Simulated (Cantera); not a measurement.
Cantera with NASA thermochemical tables; ideal gases at 1 bar, condensed phases pure. Values are per mole of reaction as written; species without (g) are pure solids or liquids, kept so even where they would boil at 1 bar.

2 N(g) + 3 Sr + 8 HCl(g) ⇌ 2 NH₄Cl + 3 SrCl₂, with ΔH° = -3322.5 kJ and ΔS° = -1432.1 J/K at 300 K.

### Question
How far is the shortcut ΔG° ≈ ΔH°(300 K) − T·ΔS°(300 K) from the full temperature-dependent value at 448, 498, 548, 598, 648, 698, 748 K?

### Answer
```csv
T (K),shortcut (kJ),full (kJ),difference (kJ),difference in log10 K
448,-2680.9,-2682.9,2.0,-0.23
498,-2609.3,-2613.7,4.4,-0.46
548,-2537.7,-2544.9,7.2,-0.68
598,-2466.1,-2476.4,10.3,-0.90
648,-2394.5,-2408.3,13.9,-1.12
698,-2322.9,-2340.7,17.8,-1.33
748,-2251.3,-2273.4,22.1,-1.54
```
The shortcut ignores the heat-capacity change of the reaction.
